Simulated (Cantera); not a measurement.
An isothermal, constant-pressure homogeneous reactor starts with C2H6 : O2 : N2 = 0.01 : 0.013 : 1 (molar parts), at 1325 K and 9.87 atm. Integrator tolerance rtol = 1e-08.

Model: GRI-Mech 3.0 (53 species, 325 reactions), integrated in Cantera.

What does this change do: N2 1 to 1.9 parts?


```json
[
 {"quantity": "x(C2H6) at 30.0 s", "before": "1.33e-6 (gas-phase equilibrium <1e-12)", "after": "3.43e-7 (gas-phase equilibrium <1e-12)"},
 {"quantity": "x(O2) at 30.0 s", "before": "<1e-12 (gas-phase equilibrium <1e-12)", "after": "<1e-12 (gas-phase equilibrium <1e-12)"},
 {"quantity": "x(C2H4) at 30.0 s", "before": "0.000301 (gas-phase equilibrium <1e-12)", "after": "0.000128 (gas-phase equilibrium <1e-12)"},
 {"quantity": "x(CH2) at 30.0 s", "before": "1.80e-12 (gas-phase equilibrium <1e-12)", "after": "1.55e-12 (gas-phase equilibrium <1e-12)"},
 {"quantity": "x(H2) at 30.0 s", "before": "0.0125 (gas-phase equilibrium 0.0244)", "after": "0.00720 (gas-phase equilibrium 0.0132)"},
 {"quantity": "x(CO) at 30.0 s", "before": "0.00997 (gas-phase equilibrium 0.0175)", "after": "0.00550 (gas-phase equilibrium 0.00940)"}
]
```

What does this change do: N2 1 to 0.14 parts?


```json
[
 {"quantity": "x(C2H6) at 30.0 s", "before": "1.33e-6 (gas-phase equilibrium <1e-12)", "after": "4.04e-5 (gas-phase equilibrium 2.74e-11)"},
 {"quantity": "x(O2) at 30.0 s", "before": "<1e-12 (gas-phase equilibrium <1e-12)", "after": "<1e-12 (gas-phase equilibrium <1e-12)"},
 {"quantity": "x(C2H4) at 30.0 s", "before": "0.000301 (gas-phase equilibrium <1e-12)", "after": "0.00233 (gas-phase equilibrium 5.18e-10)"},
 {"quantity": "x(CH2) at 30.0 s", "before": "1.80e-12 (gas-phase equilibrium <1e-12)", "after": "3.75e-12 (gas-phase equilibrium <1e-12)"},
 {"quantity": "x(H2) at 30.0 s", "before": "0.0125 (gas-phase equilibrium 0.0244)", "after": "0.0441 (gas-phase equilibrium 0.135)"},
 {"quantity": "x(CO) at 30.0 s", "before": "0.00997 (gas-phase equilibrium 0.0175)", "after": "0.0431 (gas-phase equilibrium 0.0965)"}
]
```
The temperature is held fixed by assumption; the heat of reaction is taken as removed at once.
